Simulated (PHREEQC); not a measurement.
Leach liquor

Make-up at 25 °C: 36 mmol/kgw HCl, 1.7 mmol/kgw LiCl and 1.3 mmol/kgw Fe2(SO4)3. Closed to the air; pH follows from the charge balance.

Computed with PHREEQC (ion-association model, phreeqc.dat).

Q: Give the saturation index SI = log(IAP/K) of Fe(OH)3(a) (Fe(OH)3), Hematite (Fe2O3), Goethite (FeOOH), before anything precipitates. Which could form?

A: Fe(OH)3(a) -4.01; Hematite +5.76; Goethite +1.88. Supersaturated: Hematite, Goethite. (pH 1.53.)
